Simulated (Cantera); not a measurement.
An adiabatic, constant-pressure homogeneous reactor starts with 2.26 % C2H4, 20.5 % O2, 77.2 % N2, at 1800 K and 5.00 bar.

Computed with Cantera and GRI-Mech 3.0 (53 species, 325 reactions). GRI-Mech 3.0 was tuned for natural gas; its chemistry of ethylene as a main component is partial and can be far from experiment.

**Question.** Predict: time of steepest temperature rise; temperature at 1.00 s; equilibrium temperature; x(O2) at 1.00 s; x(CO2) at 1.00 s; x(H) at 1.00 s.

**Answer.** 
- time of steepest temperature rise: 3.92 µs
- temperature at 1.00 s: 2488 K
- equilibrium temperature: 2488 K
- x(O2) at 1.00 s: 0.127 (gas-phase equilibrium 0.127)
- x(CO2) at 1.00 s: 0.0431 (gas-phase equilibrium 0.0431)
- x(H) at 1.00 s: 0.000185 (gas-phase equilibrium 0.000185)
